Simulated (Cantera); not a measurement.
A closed system holds: 1 mol C2H2, 0.22 mol O2, 6.6 mol N2, at 1000 Pa.

Equilibrium computed with Cantera from the NASA thermochemical tables; the gas is ideal and each condensed phase is pure. Candidate condensed phases: C, C6H6, C7H8, C8H18, H2O; 169 gas species. Ions and electrons are included (thermal ionisation). The numbers say what is thermodynamically allowed, not how fast it happens.

### Question
What share of the C ends up in condensed phases as a function of T (K), at 2000, 2500, 3000, 3500, 4000, 4500, 5000?

### Answer
```json
[
 {"T (K)": "2000", "C condensed (%)": "76.0", "as": "C(graphite)"},
 {"T (K)": "2500", "C condensed (%)": "68.8", "as": "C(graphite)"},
 {"T (K)": "3000", "C condensed (%)": "2.1", "as": "C(graphite)"},
 {"T (K)": "3500", "C condensed (%)": "0.0", "as": "-"},
 {"T (K)": "4000", "C condensed (%)": "0.0", "as": "-"},
 {"T (K)": "4500", "C condensed (%)": "0.0", "as": "-"},
 {"T (K)": "5000", "C condensed (%)": "0.0", "as": "-"}
]
```
